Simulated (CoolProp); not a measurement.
Vapour-liquid equilibrium of R134a (1) + CF3OCH3 (HFE-143m) (2) at 0.0973 MPa; x and y are mole fractions of (1).

Model: multi-fluid Helmholtz-energy mixture model, Tillner-Roth 1994 and Akasaka 2012; pair parameters Bell 2016, in CoolProp.

Task: Give the bubble temperature and the first vapour's composition at x = 0.05, 0.2, 0.65. Is there an azeotrope?

Result: x = 0.05: -24.7 °C, y = 0.059; x = 0.2: -25.4 °C, y = 0.225; x = 0.65: -26.5 °C, y = 0.668. No azeotrope shows between x = 0.05 and 0.95.

The pair parameters rest on a limited set of measurements; away from them the model extrapolates.
